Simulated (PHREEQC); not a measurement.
PHREEQC input (ion-association model, wateq4f.dat):

```
SOLUTION 1
  temp 20
  units mg/kgw
  pH 2.36
  pe 10.7
  Na 2060
  K 133
  Ca 143
  Mg 170
  Cl 378
  S(6) 5740 as SO4
  Sr 8.51
END
```

Output (species under 1e-08 mol/kgw left out):

```
Initial solution 1.

-----------------------------Solution composition------------------------------

	Elements           Molality       Moles

	Ca                3.568e-03   3.568e-03
	Cl                1.066e-02   1.066e-02
	K                 3.401e-03   3.401e-03
	Mg                6.992e-03   6.992e-03
	Na                8.960e-02   8.960e-02
	S(6)              5.975e-02   5.975e-02
	Sr                9.712e-05   9.712e-05

----------------------------Description of solution----------------------------

                                       pH  =   2.360
                                       pe  =  10.700
                        Activity of water  =   0.997
                 Ionic strength (mol/kgw)  =   1.525e-01
                       Mass of water (kg)  =   1.000e+00
                 Total alkalinity (eq/kg)  =  -1.237e-02
                       Temperature (°C)  =  20.00
                  Electrical balance (eq)  =  -3.476e-03
 Percent error, 100*(Cat-|An|)/(Cat+|An|)  =  -1.65
                               Iterations  =   6
                                  Total H  = 1.110248e+02
                                  Total O  = 5.574522e+01

----------------------------Distribution of species----------------------------

                                               Log       Log       Log    mole V
   Species          Molality    Activity  Molality  Activity     Gamma  cm³/mol

   H+              5.393e-03   4.365e-03    -2.268    -2.360    -0.092      0.00
   H2O             5.551e+01   9.971e-01     1.744    -0.001     0.000     18.05
Ca            3.568e-03
   Ca+2            1.876e-03   6.556e-04    -2.727    -3.183    -0.457     (0)
   CaSO4           1.638e-03   1.696e-03    -2.786    -2.770     0.015     (0)
   CaHSO4+         5.376e-05   4.088e-05    -4.270    -4.388    -0.119     (0)
Cl            1.066e-02
   Cl-             1.066e-02   7.829e-03    -1.972    -2.106    -0.134     (0)
K             3.401e-03
   K+              3.138e-03   2.304e-03    -2.503    -2.638    -0.134     (0)
   KSO4-           2.636e-04   2.015e-04    -3.579    -3.696    -0.117     (0)
Mg            6.992e-03
   Mg+2            3.503e-03   1.292e-03    -2.456    -2.889    -0.433     (0)
   MgSO4           3.489e-03   3.614e-03    -2.457    -2.442     0.015     (0)
Na            8.960e-02
   Na+             8.409e-02   6.390e-02    -1.075    -1.194    -0.119     (0)
   NaSO4-          5.519e-03   4.217e-03    -2.258    -2.375    -0.117     (0)
S(6)          5.975e-02
   SO4-2           4.182e-02   1.360e-02    -1.379    -1.866    -0.488     (0)
   HSO4-           6.922e-03   5.187e-03    -2.160    -2.285    -0.125     (0)
   NaSO4-          5.519e-03   4.217e-03    -2.258    -2.375    -0.117     (0)
   MgSO4           3.489e-03   3.614e-03    -2.457    -2.442     0.015     (0)
   CaSO4           1.638e-03   1.696e-03    -2.786    -2.770     0.015     (0)
   KSO4-           2.636e-04   2.015e-04    -3.579    -3.696    -0.117     (0)
   CaHSO4+         5.376e-05   4.088e-05    -4.270    -4.388    -0.119     (0)
   SrSO4           4.457e-05   4.617e-05    -4.351    -4.336     0.015     (0)
Sr            9.712e-05
   Sr+2            5.255e-05   1.849e-05    -4.279    -4.733    -0.454     (0)
   SrSO4           4.457e-05   4.617e-05    -4.351    -4.336     0.015     (0)

------------------------------Saturation indices-------------------------------

  Phase               SI** log IAP   log K(293 K,   1 atm)

  Brucite         -15.35      1.83   17.18  Mg(OH)2
  Celestite         0.02     -6.60   -6.62  SrSO4
  Epsomite         -2.59     -4.76   -2.18  MgSO4:7H2O
  Gypsum           -0.47     -5.05   -4.58  CaSO4:2H2O
  H2(g)           -26.12    -29.25   -3.13  H2
  H2O(g)           -1.64     -0.00    1.64  H2O
  Halite           -4.87     -3.30    1.57  NaCl
  Mirabilite       -2.92     -4.27   -1.35  Na2SO4:10H2O
  O2(g)           -32.67    -35.53   -2.85  O2
  Portlandite     -21.65      1.53   23.19  Ca(OH)2
  Thenardite       -4.08     -4.26   -0.17  Na2SO4

**For a gas, SI = log10(fugacity). Fugacity = pressure * phi / 1 atm.
  For ideal gases, phi = 1.
```

This is a speciation only: nothing precipitates in the calculation. Rows of some solids may be left out of the saturation table.
